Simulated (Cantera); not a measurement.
Standard-state values (1 bar) from the NASA 1993 polynomials, evaluated with Cantera. Values are per mole of reaction as written; species without (g) are pure solids or liquids, kept so even where they would boil at 1 bar.

3 TiO2 = 2 O3(g) + 3 Ti

| T (K) | ΔH° (kJ) | ΔS° (J/K) | ΔG° (kJ) | log10 K | condensed phases |
|---|---|---|---|---|---|
| 598 | (withheld) | (withheld) | (withheld) | (withheld) | TiO2(rutile), Ti(α) |
| 748 | 3108.1 | 399.8 | 2809.0 | -196.16 | TiO2(rutile), Ti(α) |
| 898 | 3105.0 | 396.1 | 2749.4 | -159.92 | TiO2(rutile), Ti(α) |
| 1048 | (withheld) | (withheld) | (withheld) | (withheld) | TiO2(rutile), Ti(α) |
| 1198 | (withheld) | (withheld) | (withheld) | (withheld) | TiO2(rutile), Ti(β) |
| 1348 | 3109.0 | 399.4 | 2570.5 | -99.61 | TiO2(rutile), Ti(β) |

Task: What belongs in the gaps?

Result: 
- 598, ΔH° (kJ): 3111.5
- 598, ΔS° (J/K): 404.9
- 598, ΔG° (kJ): 2869.4
- 598, log10 K: -250.63
- 1048, ΔH° (kJ): 3102.7
- 1048, ΔS° (J/K): 393.7
- 1048, ΔG° (kJ): 2690.2
- 1048, log10 K: -134.08
- 1198, ΔH° (kJ): 3113.2
- 1198, ΔS° (J/K): 402.8
- 1198, ΔG° (kJ): 2630.7
- 1198, log10 K: -114.70
